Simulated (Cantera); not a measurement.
**Adiabatic ignition**

An adiabatic, constant-pressure homogeneous reactor starts with 0.611 % C3H8, 9.54 % O2, 89.9 % N2, equivalence ratio 0.32, at 1750 K and 7.80 atm.

Detailed kinetics in Cantera: GRI-Mech 3.0 (53 species, 325 reactions). GRI-Mech 3.0 was tuned for natural gas; its chemistry of propane as a main component is partial and can be far from experiment.

```json
[
 {"t (s)": "1.00e-6", "T (K)": "1743", "x C3H8": "0.00470", "x O2": "0.0947", "x CO2": "1.47e-5", "x HCO": "7.37e-7", "x CH2O": "0.000133", "x H2O2": "6.59e-7"},
 {"t (s)": "4.44e-6", "T (K)": "1838", "x C3H8": "1.30e-5", "x O2": "0.0799", "x CO2": "0.000991", "x HCO": "2.78e-5", "x CH2O": "0.000369", "x H2O2": "1.21e-6"},
 {"t (s)": "1.97e-5", "T (K)": "2006", "x C3H8": "<1e-12", "x O2": "0.0652", "x CO2": "0.0122", "x HCO": "5.22e-9", "x CH2O": "1.09e-11", "x H2O2": "2.76e-7"},
 {"t (s)": "8.77e-5", "T (K)": "2076", "x C3H8": "<1e-12", "x O2": "0.0641", "x CO2": "0.0176", "x HCO": "3.84e-11", "x CH2O": "<1e-12", "x H2O2": "8.49e-8"},
 {"t (s)": "0.000390", "T (K)": "2086", "x C3H8": "<1e-12", "x O2": "0.0642", "x CO2": "0.0181", "x HCO": "<1e-12", "x CH2O": "<1e-12", "x H2O2": "4.22e-8"},
 {"t (s)": "0.00173", "T (K)": "2086", "x C3H8": "<1e-12", "x O2": "0.0642", "x CO2": "0.0182", "x HCO": "<1e-12", "x CH2O": "<1e-12", "x H2O2": "4.17e-8"},
 {"t (s)": "0.00770", "T (K)": "2086", "x C3H8": "<1e-12", "x O2": "0.0641", "x CO2": "0.0182", "x HCO": "<1e-12", "x CH2O": "<1e-12", "x H2O2": "4.16e-8"},
 {"t (s)": "0.0342", "T (K)": "2085", "x C3H8": "<1e-12", "x O2": "0.0639", "x CO2": "0.0182", "x HCO": "<1e-12", "x CH2O": "<1e-12", "x H2O2": "4.14e-8"},
 {"t (s)": "0.152", "T (K)": "2082", "x C3H8": "<1e-12", "x O2": "0.0633", "x CO2": "0.0182", "x HCO": "<1e-12", "x CH2O": "<1e-12", "x H2O2": "4.08e-8"},
 {"t (s)": "0.675", "T (K)": "2075", "x C3H8": "<1e-12", "x O2": "0.0619", "x CO2": "0.0182", "x HCO": "<1e-12", "x CH2O": "<1e-12", "x H2O2": "3.96e-8"},
 {"t (s)": "3.00", "T (K)": "2074", "x C3H8": "<1e-12", "x O2": "0.0615", "x CO2": "0.0182", "x HCO": "<1e-12", "x CH2O": "<1e-12", "x H2O2": "3.93e-8"}
]
```
x: mole fraction; the columns are a selection and need not sum to one.

```yaml
time_of_steepest_temperature_rise: 4.56 µs
temperature at 3.00 s: 2074 K
equilibrium_temperature: 2074 K
x(C3H8) at 3.00 s: <1e-12 (gas-phase equilibrium <1e-12)
x(O2) at 3.00 s: 0.0615 (gas-phase equilibrium 0.0615)
x(CO2) at 3.00 s: 0.0182 (gas-phase equilibrium 0.0182)
```
